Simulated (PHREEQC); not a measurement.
Part of a PHREEQC output (ion-association model, phreeqc.dat) (species under 1e-09 mol/kgw left out):

```
Initial solution 1.

-----------------------------Solution composition------------------------------

	Elements           Molality       Moles

	K                 8.800e-02   8.800e-02
	N(-3)             1.800e-02   1.800e-02
	P                 8.800e-02   8.800e-02
	Si                2.500e-06   2.500e-06

----------------------------Description of solution----------------------------

                                       pH  =   6.130      Charge balance
                                       pe  =   4.000
    Specific Conductance (µS/cm,  25°C)  = 9458
                        Density (g/cm³)  =   1.01883
                               Volume (L)  =   0.99357
                        Activity of water  =   0.997
                 Ionic strength (mol/kgw)  =   1.224e-01
                       Mass of water (kg)  =   1.000e+00
                 Total alkalinity (eq/kg)  =   1.800e-02
                       Temperature (°C)  =  25.00
                           Pressure (atm)  = 300.00
                  Electrical balance (eq)  =  -1.784e-16
 Percent error, 100*(Cat-|An|)/(Cat+|An|)  =  -0.00
                               Iterations  =   8
                                  Total H  = 1.112424e+02
                                  Total O  = 5.585823e+01

----------------------------Distribution of species----------------------------

                                               Log       Log       Log    mole V
   Species          Molality    Activity  Molality  Activity     Gamma  cm³/mol

   H+              9.051e-07   7.417e-07    -6.043    -6.130    -0.086      0.00
   OH-             2.333e-08   1.748e-08    -7.632    -7.758    -0.125     -2.67
   H2O             5.551e+01   9.967e-01     1.744    -0.001     0.000     17.83
K             8.800e-02
   K+              8.720e-02   6.560e-02    -1.059    -1.183    -0.124     10.16
   KHPO4-          8.003e-04   6.233e-04    -3.097    -3.205    -0.109     38.03
N(-3)         1.800e-02
   NH4+            1.799e-02   1.313e-02    -1.745    -1.882    -0.137     18.66
   NH3             9.093e-06   9.353e-06    -5.041    -5.029     0.012     24.89
P             8.800e-02
   H2PO4-          7.000e-02   5.452e-02    -1.155    -1.263    -0.109     33.24
   HPO4-2          1.720e-02   6.145e-03    -1.765    -2.211    -0.447      8.89
   KHPO4-          8.003e-04   6.233e-04    -3.097    -3.205    -0.109     38.03
   H3PO4           4.945e-06   5.087e-06    -5.306    -5.294     0.012     46.11
   PO4-3           6.289e-08   5.175e-09    -7.201    -8.286    -1.085    -17.79
Si            2.500e-06
   H4SiO4          2.499e-06   2.571e-06    -5.602    -5.590     0.012     52.46

------------------------------Saturation indices-------------------------------

  Phase               SI** log IAP   log K(298 K, 300 atm)

  Chalcedony       -2.07     -5.59   -3.52  SiO2
  H2(g)           -20.31    -23.56   -3.25  H2
  H2O(g)           -1.41     -0.00    1.41  H2O
  NH3(g)           -6.69     -5.03    1.66  NH3
  O2(g)           -42.48    -45.53   -3.05  O2
  Quartz           -1.64     -5.59   -3.95  SiO2
  SiO2(a)          -2.79     -5.59   -2.80  SiO2

**For a gas, SI = log10(fugacity). Fugacity = pressure * phi / 1 atm.
  For ideal gases, phi = 1.
```

Q: What share of the P does its main species hold, and what mean charge does dissolved P carry?

A: H2PO4- holds 80 % of the P; over all its species the charge per P is -1.20.

Precipitation was switched off in this run. Species that the database lacks are ignored. Under pressure, the constants of complexes without a molar volume in the database are unreliable. Rows of some solids may be left out of the saturation table. The pe isn't typed and stays at its default of 4, so the indices of metals, sulfur and redox gases mean little. Solids without a molar volume get a wrong pressure term in the table.
